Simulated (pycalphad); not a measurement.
All values are pycalphad results on the COST 507 light-alloy database (1999) (1 atm), not direct measurements. No gas phase is included, though pure Mg would boil below 1650 K. The database dates from 1999; later assessments differ in places, in temperatures and in the compounds included. Kinetics are ignored, which matters at the lower temperatures.

Molar enthalpy of Mg-4.082Si-28.93Cu (wt.%) in equilibrium (SER reference):

```json
[
 {"T (K)": "1650", "H (kJ/mol)": "46.13", "phases": "liquid"},
 {"T (K)": "1550", "H (kJ/mol)": "42.77", "phases": "liquid"},
 {"T (K)": "1450", "H (kJ/mol)": "39.40", "phases": "liquid"},
 {"T (K)": "1350", "H (kJ/mol)": "36.04", "phases": "liquid"},
 {"T (K)": "1250", "H (kJ/mol)": "32.69", "phases": "liquid"},
 {"T (K)": "1150", "H (kJ/mol)": "29.35", "phases": "liquid"},
 {"T (K)": "1050", "H (kJ/mol)": "26.02", "phases": "liquid"},
 {"T (K)": "1000", "H (kJ/mol)": "24.36", "phases": "liquid"},
 {"T (K)": "950", "H (kJ/mol)": "22.70", "phases": "liquid"},
 {"T (K)": "850", "H (kJ/mol)": "18.36", "phases": "liquid + MG2SI"},
 {"T (K)": "750", "H (kJ/mol)": "5.42", "phases": "hcp + CUMG2 + MG2SI"},
 {"T (K)": "700", "H (kJ/mol)": "3.98", "phases": "hcp + CUMG2 + MG2SI"},
 {"T (K)": "650", "H (kJ/mol)": "2.56", "phases": "hcp + CUMG2 + MG2SI"},
 {"T (K)": "550", "H (kJ/mol)": "-0.19", "phases": "hcp + CUMG2 + MG2SI"},
 {"T (K)": "450", "H (kJ/mol)": "-2.86", "phases": "hcp + CUMG2 + MG2SI"},
 {"T (K)": "350", "H (kJ/mol)": "-5.42", "phases": "hcp + CUMG2 + MG2SI"}
]
```

Cooling from 950 K to 750 K, across the freezing range, releases 17.3 kJ/mol, or 580 J/g. The slope is 33 J/(mol K) in the liquid and 29 J/(mol K) just below the solidus, where it includes any heat of precipitation. Liquidus 913 K, solidus 752 K. Changes were sought between steps of 50 K, so a narrower field can be missed.

Database names, with the compositions (at.%) that they take in these runs: MG2SI: Mg 67 Si 33; CUMG2: Mg 67 Cu 33.
